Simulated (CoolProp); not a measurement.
The fluid at 293.15 K and 0.668 MPa (gas) is heated at constant pressure to 317 K. The same conditions are run with several fluids, on thermodynamics alone (safety and materials aside).

Computed with CoolProp (reference Helmholtz-energy equation of state of each fluid (ethylene: Smukala 2000; carbonyl sulfide: Lemmon 2006; R1123: Akasaka 2020; dry air: Lemmon 2000; CH3F (R41): Lemmon 2006)). Blends and air are pseudo-pure fits.

| fluid | heat (kJ/kg) | final density (kg/m³) |
|---|---|---|
| ethylene | 38.6 | 7.34 |
| carbonyl sulfide | 18.4 | 16.3 |
| R1123 | 21.9 | 22.2 |
| dry air | 24.2 | 7.35 |
| CH3F (R41) | 29.3 | 9.04 |
